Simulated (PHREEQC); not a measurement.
Make-up at 46 °C: 0.089 mol NaAlO2 and 0.0018 mol NaOH per kg of water. Closed to the air; pH follows from the charge balance.

Computed with PHREEQC (ion-association model, wateq4f.dat).

Task: Give the saturation index SI = log(IAP/K) of Boehmite (AlOOH), Gibbsite (Al(OH)3), Al(OH)3(a) (Al(OH)3), before anything precipitates. Which could form?

Result: Boehmite +1.74; Gibbsite +1.95; Al(OH)3(a) -0.56. Supersaturated: Boehmite, Gibbsite. (pH 10.52.)

Away from 25 °C the constants follow the database's enthalpies or fits; those with neither stay at their 25 °C values.
